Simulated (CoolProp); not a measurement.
A single-stage vapour-compression cycle with the fluid: evaporating at 207.15 K (dew point), condensing at 265.15 K (bubble point), superheat 10 K, subcooling 2 K, compressor efficiency 0.9, no pressure losses. The same conditions are run with several fluids, on thermodynamics alone (safety and materials aside).

The numbers come from the reference Helmholtz-energy equation of state of each fluid (C3F8 (R218): Lemmon 2006; dimethyl ether: Wu 2011; ethane: Bücker 2006; R1234yf: Lemmon 2022; R115: Lemmon 2016) in CoolProp.

**Question.** Rank C3F8 (R218), dimethyl ether, ethane, R1234yf, R115 by cooling COP, highest first.

**Answer.** dimethyl ether (2.60), R1234yf (2.52), R115 (2.43), ethane (2.30), C3F8 (R218) (2.24)

```tsv
fluid	pressure ratio	discharge temperature (K)	refrigerating effect (kJ/kg)	volumetric capacity (kJ/m³)
C3F8 (R218)	14.7	266.7	67.0	153
dimethyl ether	18.1	332.2	398	113
ethane	6.60	317.0	314	1660
R1234yf	16.5	290.6	139	128
R115	13.3	279.3	88.2	195
```
